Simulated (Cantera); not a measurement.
Stirred combustor or abatement burner

A perfectly stirred reactor is fed with C2H6 : O2 : N2 = 1 : 2.19 : 8.22 (molar parts), at 1.01 bar; it is adiabatic with a 423 K inlet, and is followed from long to short residence time, starting on the burning branch (τ in s: 0.23, 0.076, 0.025, 0.0083, 0.0028, 0.00092, 0.00031, 0.0001, 3.4e-05, 1.1e-05, 3.7e-06).

Model: GRI-Mech 3.0 (53 species, 325 reactions), integrated in Cantera.

```json
[
 {"τ (s)": "0.23", "T (K)": "1979", "x C2H6": "9.31e-7", "x O2": "7.51e-5", "x CO2": "0.0404", "x H2": "0.0846", "x HO2": "1.32e-8", "x H2O2": "1.12e-9"},
 {"τ (s)": "0.076", "T (K)": "1979", "x C2H6": "2.64e-6", "x O2": "0.000184", "x CO2": "0.0407", "x H2": "0.0827", "x HO2": "3.56e-8", "x H2O2": "2.66e-9"},
 {"τ (s)": "0.025", "T (K)": "1976", "x C2H6": "7.11e-6", "x O2": "0.000419", "x CO2": "0.0410", "x H2": "0.0804", "x HO2": "9.40e-8", "x H2O2": "6.42e-9"},
 {"τ (s)": "0.0083", "T (K)": "1969", "x C2H6": "1.83e-5", "x O2": "0.000910", "x CO2": "0.0410", "x H2": "0.0777", "x HO2": "2.46e-7", "x H2O2": "1.53e-8"},
 {"τ (s)": "0.0028", "T (K)": "1954", "x C2H6": "4.74e-5", "x O2": "0.00201", "x CO2": "0.0404", "x H2": "0.0745", "x HO2": "6.77e-7", "x H2O2": "3.68e-8"},
 {"τ (s)": "0.00092", "T (K)": "1918", "x C2H6": "0.000143", "x O2": "0.00502", "x CO2": "0.0381", "x H2": "0.0698", "x HO2": "2.31e-6", "x H2O2": "1.04e-7"},
 {"τ (s)": "0.00031", "T (K)": "423", "x C2H6": "0.0876", "x O2": "0.192", "x CO2": "<1e-12", "x H2": "<1e-12", "x HO2": "<1e-12", "x H2O2": "<1e-12"},
 {"τ (s)": "0.00010", "T (K)": "423", "x C2H6": "0.0876", "x O2": "0.192", "x CO2": "<1e-12", "x H2": "<1e-12", "x HO2": "<1e-12", "x H2O2": "<1e-12"},
 {"τ (s)": "3.4e-5", "T (K)": "423", "x C2H6": "0.0876", "x O2": "0.192", "x CO2": "<1e-12", "x H2": "<1e-12", "x HO2": "<1e-12", "x H2O2": "<1e-12"},
 {"τ (s)": "1.1e-5", "T (K)": "423", "x C2H6": "0.0876", "x O2": "0.192", "x CO2": "<1e-12", "x H2": "<1e-12", "x HO2": "<1e-12", "x H2O2": "<1e-12"},
 {"τ (s)": "3.7e-6", "T (K)": "423", "x C2H6": "0.0876", "x O2": "0.192", "x CO2": "<1e-12", "x H2": "<1e-12", "x HO2": "<1e-12", "x H2O2": "<1e-12"}
]
```
x: mole fraction; the columns are a selection and need not sum to one.
